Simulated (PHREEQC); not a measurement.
Solution (20 °C): 0.35 mol KHSO4 per kg of water. Closed to the air; pH follows from the charge balance.

The numbers come from PHREEQC with the ion-association model, wateq4f.dat.

Each row changes one thing in this solution. Precipitation was switched off in this run.

```csv
case,pH,ionic strength (mol/kgw),K+ (mol/kgw)
as made,1.02,0.529,0.316
0.54 mol/kgw CsBr added,1.00,1.10,0.321
KHSO4 replaced by KCl at the same molality,7.05,0.350,0.350
0.009 mol/kgw KI added,1.02,0.538,0.324
KHSO4 from 0.35 to 0.07 mol/kgw,1.54,0.132,0.0657
KHSO4 from 0.35 to 0.7 mol/kgw,0.79,0.974,0.621
```

The ionic strength passes 0.7 mol/kgw, the rough limit of the ion-association models, in 0.54 mol/kgw CsBr added; KHSO4 from 0.35 to 0.7 mol/kgw.
